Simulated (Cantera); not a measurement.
A perfectly stirred reactor is fed with CH3OH : O2 : N2 : H2O = 1 : 1.25 : 4.7 : 0.14 (molar parts), equivalence ratio 1.2, at 7.70 bar; it is adiabatic with a 625 K inlet, and is followed from long to short residence time, starting on the burning branch (τ in s: 0.37, 0.11, 0.035, 0.011, 0.0034, 0.001, 0.00032, 9.9e-05, 3e-05, 9.4e-06).

Model: GRI-Mech 3.0 (53 species, 325 reactions), integrated in Cantera. GRI-Mech 3.0 was tuned for natural gas; its chemistry of methanol as a main component is partial and can be far from experiment.

One state of this run: T (K) = 1996; x CH3OH = 0.000501; x O2 = 0.0209; x H2O = 0.224; x CH2O = 0.000437; x H2O2 = 2.61e-6. x: mole fraction; the columns are a selection and need not sum to one.

### Question
Which value of τ (s) does it belong to?
A. 0.011
B. 9.4e-6
C. 0.00032
D. 0.11

### Answer
B, 9.4e-6
